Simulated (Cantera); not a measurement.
Feed: 1 mol Ti(NMe₂)₄, 15 mol H₂, at 1050 K and 0.340 bar.

Cantera equilibrium calculation (NASA polynomials, part measured and part estimated; ideal gas, pure solids and liquids). Candidate condensed phases: C, C₆H₆, C₇H₈, C₈H₁₈, Ti, TiC, TiN; 93 gas species. The feed counts by its element totals alone. TiN: taken at fixed stoichiometry. Rates play no part.

Base state: H₂ 0.930, N₂ 0.0535, CH₄ 0.0168, NH₃ 2.99e-5 (mole fractions); condensed: C(graphite) + TiN(s).

**Question.** What changes in the equilibrium state with this change: pressure from 0.340 bar to 1.00 bar?

**Answer.** 
```
species            before    after
----------------  -------  -------
H₂                  0.930    0.899
N₂                 0.0535   0.0550
CH₄                0.0168   0.0462
NH₃               2.99e-5  8.48e-5
C(graphite), mol     7.53     6.74
TiN(s), mol          1.00     1.00
```
